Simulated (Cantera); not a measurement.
# Stirred combustor or abatement burner

A perfectly stirred reactor is fed with 3.48 % C2H6, 20.3 % O2, 76.2 % N2, equivalence ratio 0.60, at 75000 Pa; it is adiabatic with a 350 K inlet, and is followed from long to short residence time, starting on the burning branch (τ in s: 0.028, 0.012, 0.0053, 0.0023, 0.00098, 0.00042, 0.00018, 7.9e-05, 3.4e-05, 1.5e-05, 6.3e-06).

Detailed kinetics in Cantera: GRI-Mech 3.0 (53 species, 325 reactions).

```json
[
 {"τ (s)": "0.028", "T (K)": "1715", "x C2H6": "3.90e-6", "x O2": "0.0797", "x CH2": "7.07e-8", "x CH2O": "1.52e-6", "x HCN": "4.46e-9"},
 {"τ (s)": "0.012", "T (K)": "1702", "x C2H6": "6.89e-6", "x O2": "0.0800", "x CH2": "1.53e-7", "x CH2O": "3.12e-6", "x HCN": "6.28e-9"},
 {"τ (s)": "0.0053", "T (K)": "1682", "x C2H6": "1.22e-5", "x O2": "0.0805", "x CH2": "3.12e-7", "x CH2O": "6.30e-6", "x HCN": "1.02e-8"},
 {"τ (s)": "0.0023", "T (K)": "1652", "x C2H6": "2.28e-5", "x O2": "0.0815", "x CH2": "6.22e-7", "x CH2O": "1.30e-5", "x HCN": "1.87e-8"},
 {"τ (s)": "0.00098", "T (K)": "1606", "x C2H6": "4.75e-5", "x O2": "0.0836", "x CH2": "1.24e-6", "x CH2O": "2.84e-5", "x HCN": "3.59e-8"},
 {"τ (s)": "0.00042", "T (K)": "1529", "x C2H6": "0.000131", "x O2": "0.0889", "x CH2": "2.69e-6", "x CH2O": "7.46e-5", "x HCN": "7.17e-8"},
 {"τ (s)": "0.00018", "T (K)": "350", "x C2H6": "0.0348", "x O2": "0.203", "x CH2": "<1e-12", "x CH2O": "<1e-12", "x HCN": "<1e-12"},
 {"τ (s)": "7.9e-5", "T (K)": "350", "x C2H6": "0.0348", "x O2": "0.203", "x CH2": "<1e-12", "x CH2O": "<1e-12", "x HCN": "<1e-12"},
 {"τ (s)": "3.4e-5", "T (K)": "350", "x C2H6": "0.0348", "x O2": "0.203", "x CH2": "<1e-12", "x CH2O": "<1e-12", "x HCN": "<1e-12"},
 {"τ (s)": "1.5e-5", "T (K)": "350", "x C2H6": "0.0348", "x O2": "0.203", "x CH2": "<1e-12", "x CH2O": "<1e-12", "x HCN": "<1e-12"},
 {"τ (s)": "6.3e-6", "T (K)": "350", "x C2H6": "0.0348", "x O2": "0.203", "x CH2": "<1e-12", "x CH2O": "<1e-12", "x HCN": "<1e-12"}
]
```
x: mole fraction; the columns are a selection and need not sum to one.
